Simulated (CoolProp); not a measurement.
A simple Rankine cycle with isopentane: condensing at 321.15 K, boiler at 0.871 MPa, turbine inlet 384.1 K, turbine efficiency 0.85, pump efficiency 0.6, no recuperator. Each further row changes one setting.

Model: reference Helmholtz-energy equation of state, Lemmon 2006, in CoolProp. It is a short technical equation, of lower accuracy than the large ones.

```json
[
 {"case": "as stated", "thermal efficiency (%)": "10.8", "net work (kJ/kg)": "45.8", "heat in (kJ/kg)": "425", "turbine exit temperature (K)": "348.7", "volume ratio over the turbine": "4.80"},
 {"case": "turbine inlet 404.1 K", "thermal efficiency (%)": "10.5", "net work (kJ/kg)": "49.7", "heat in (kJ/kg)": "471", "turbine exit temperature (K)": "370.2", "volume ratio over the turbine": "4.68"},
 {"case": "condensing temperature 313.15 K", "thermal efficiency (%)": "12.1", "net work (kJ/kg)": "53.5", "heat in (kJ/kg)": "444", "turbine exit temperature (K)": "343.8", "volume ratio over the turbine": "6.11"},
 {"case": "boiler pressure 0.61 MPa", "thermal efficiency (%)": "8.5", "net work (kJ/kg)": "37.0", "heat in (kJ/kg)": "436", "turbine exit temperature (K)": "358.8", "volume ratio over the turbine": "3.21"},
 {"case": "turbine efficiency 0.75", "thermal efficiency (%)": "9.5", "net work (kJ/kg)": "40.2", "heat in (kJ/kg)": "425", "turbine exit temperature (K)": "351.6", "volume ratio over the turbine": "4.85"}
]
```
